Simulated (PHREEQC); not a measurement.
## Acid mine or pickling water

Synthetic water in mg/L, 20 °C, pH 2.98, pe 10.7:

| constituent | mg/L |
|---|---|
| Na | 20.5 |
| K | 119 |
| Ca | 155 |
| Mg | 12.6 |
| Cl | 49.3 |
| S(6) as SO4 | 638 |
| O(0) (dissolved oxygen) | 0.353 |
| Si as SiO2 | 0.0881 |
| Mn(2) | 0.558 |
| Cu(2) | 4.37 |

Cl is adjusted to close the charge balance.
Valence states are taken as typed.

All values are PHREEQC results (ion-association model, phreeqc.dat), not measurements.

### Question
Give the saturation index SI = log(IAP/K) of Chalcedony (SiO2), SiO2(a) (SiO2), Gypsum (CaSO4:2H2O), Quartz (SiO2), before anything precipitates. Which could form?

### Answer
Chalcedony -2.22; SiO2(a) -3.08; Gypsum -0.70; Quartz -1.78. All of them are undersaturated. (pH 2.98.)
